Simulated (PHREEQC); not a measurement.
PHREEQC input (ion-association model, phreeqc.dat):

```
SOLUTION 1
  temp 70
  units mg/L
  pH 2.73
  pe 10
  Na 155
  K 0.987
  Ca 75.7
  Mg 26.1
  Cl 11.4
  S(6) 763 as SO4
  Ba 2.75
  B 0.0285
  O(0) 1.4
  Si 0.12 as SiO2
END
```

Output:

```
Initial solution 1.

-----------------------------Solution composition------------------------------

	Elements           Molality       Moles

	B                 2.639e-06   2.639e-06
	Ba                2.004e-05   2.004e-05
	Ca                1.891e-03   1.891e-03
	Cl                3.219e-04   3.219e-04
	K                 2.527e-05   2.527e-05
	Mg                1.075e-03   1.075e-03
	Na                6.749e-03   6.749e-03
	O(0)              8.759e-05   8.759e-05
	S(6)              7.951e-03   7.951e-03
	Si                1.999e-06   1.999e-06

----------------------------Description of solution----------------------------

                                       pH  =   2.730
                                       pe  =  10.000
    Specific Conductance (µS/cm,  70°C)  = 4194
                        Density (g/cm³)  =   0.97865
                               Volume (L)  =   1.02288
                        Activity of water  =   1.000
                 Ionic strength (mol/kgw)  =   1.924e-02
                       Mass of water (kg)  =   1.000e+00
                 Total alkalinity (eq/kg)  =  -3.931e-03
                       Temperature (°C)  =  70.00
                  Electrical balance (eq)  =   4.520e-04
 Percent error, 100*(Cat-|An|)/(Cat+|An|)  =   1.83
                               Iterations  =   5
                                  Total H  = 1.110164e+02
                                  Total O  = 5.553812e+01

---------------------------------Redox couples---------------------------------

	Redox couple             pe  Eh (volts)

	O(-2)/O(0)          14.4618      0.9846

----------------------------Distribution of species----------------------------

                                               Log       Log       Log    mole V
   Species          Molality    Activity  Molality  Activity     Gamma  cm³/mol

   H+              2.111e-03   1.862e-03    -2.675    -2.730    -0.055      0.00
   OH-             1.011e-10   8.674e-11    -9.995   -10.062    -0.067     -4.07
   H2O             5.551e+01   9.997e-01     1.744    -0.000     0.000     18.43
B             2.639e-06
   H3BO3           2.639e-06   2.651e-06    -5.579    -5.577     0.002     41.43
   H2BO3-          1.941e-12   1.672e-12   -11.712   -11.777    -0.065     (0)
Ba            2.004e-05
   Ba+2            1.136e-05   6.272e-06    -4.945    -5.203    -0.258    -10.99
   BaSO4           8.682e-06   8.721e-06    -5.061    -5.059     0.002     (0)
   BaOH+           1.318e-16   1.141e-16   -15.880   -15.943    -0.063     (0)
Ca            1.891e-03
   Ca+2            1.366e-03   7.717e-04    -2.865    -3.113    -0.248    -18.13
   CaSO4           5.082e-04   5.105e-04    -3.294    -3.292     0.002      8.53
   CaHSO4+         1.672e-05   1.441e-05    -4.777    -4.841    -0.065     (0)
   CaOH+           7.981e-14   6.875e-14   -13.098   -13.163    -0.065     (0)
Cl            3.219e-04
   Cl-             3.219e-04   2.766e-04    -3.492    -3.558    -0.066     17.91
H(0)          3.312e-29
   H2              1.656e-29   1.663e-29   -28.781   -28.779     0.002     28.58
K             2.527e-05
   K+              2.434e-05   2.089e-05    -4.614    -4.680    -0.066      9.97
   KSO4-           9.291e-07   8.058e-07    -6.032    -6.094    -0.062     34.25
Mg            1.075e-03
   MgSO4           5.410e-04   5.434e-04    -3.267    -3.265     0.002      6.87
   Mg+2            5.336e-04   3.052e-04    -3.273    -3.515    -0.243    -23.17
   MgOH+           2.329e-11   2.032e-11   -10.633   -10.692    -0.059     (0)
Na            6.749e-03
   Na+             6.631e-03   5.730e-03    -2.178    -2.242    -0.063      0.07
   NaSO4-          1.177e-04   1.021e-04    -3.929    -3.991    -0.062     11.40
   NaOH            4.948e-23   4.970e-23   -22.306   -22.304     0.002     (0)
O(0)          8.759e-05
   O2              4.380e-05   4.399e-05    -4.359    -4.357     0.002     32.79
S(6)          7.951e-03
   SO4-2           4.955e-03   2.774e-03    -2.305    -2.557    -0.252     16.24
   HSO4-           1.803e-03   1.553e-03    -2.744    -2.809    -0.065     41.53
   MgSO4           5.410e-04   5.434e-04    -3.267    -3.265     0.002      6.87
   CaSO4           5.082e-04   5.105e-04    -3.294    -3.292     0.002      8.53
   NaSO4-          1.177e-04   1.021e-04    -3.929    -3.991    -0.062     11.40
   CaHSO4+         1.672e-05   1.441e-05    -4.777    -4.841    -0.065     (0)
   BaSO4           8.682e-06   8.721e-06    -5.061    -5.059     0.002     (0)
   KSO4-           9.291e-07   8.058e-07    -6.032    -6.094    -0.062     34.25
Si            1.999e-06
   H4SiO4          1.999e-06   2.008e-06    -5.699    -5.697     0.002     49.70
   H3SiO4-         6.090e-13   5.241e-13   -12.215   -12.281    -0.065     27.85
   H2SiO4-2        3.203e-22   1.812e-22   -21.494   -21.742    -0.247     (0)

------------------------------Saturation indices-------------------------------

  Phase               SI** log IAP   log K(343 K,   1 atm)

  Barite            1.78     -7.76   -9.54  BaSO4
  Chalcedony       -2.60     -5.70   -3.10  SiO2
  Chrysotile      -32.89     -5.56   27.33  Mg3Si2O5(OH)4
  Gypsum           -0.98     -5.67   -4.69  CaSO4:2H2O
  H2(g)           -25.64    -28.78   -3.14  H2
  H2O(g)           -0.52     -0.00    0.51  H2O
  Halite           -7.40     -5.80    1.60  NaCl
  O2(g)            -1.27     -4.36   -3.09  O2
  Quartz           -2.29     -5.70   -3.40  SiO2
  Sepiolite       -27.93    -13.20   14.73  Mg2Si3O7.5OH:3H2O
  Sepiolite(d)    -31.86    -13.20   18.66  Mg2Si3O7.5OH:3H2O
  SiO2(a)          -3.31     -5.70   -2.39  SiO2
  Sylvite          -9.33     -8.24    1.10  KCl
  Talc            -33.90    -16.95   16.94  Mg3Si4O10(OH)2

**For a gas, SI = log10(fugacity). Fugacity = pressure * phi / 1 atm.
  For ideal gases, phi = 1.
```

No solid was allowed to form. The solution is supersaturated, for example in Barite, so a real one may precipitate; this is no full list. At this temperature some constants are extrapolated from 25 °C, and those without enthalpy data are left unchanged. Rows of some solids may be left out of the saturation table. Solids whose constants lack an enthalpy keep their 25 °C log K in the table.
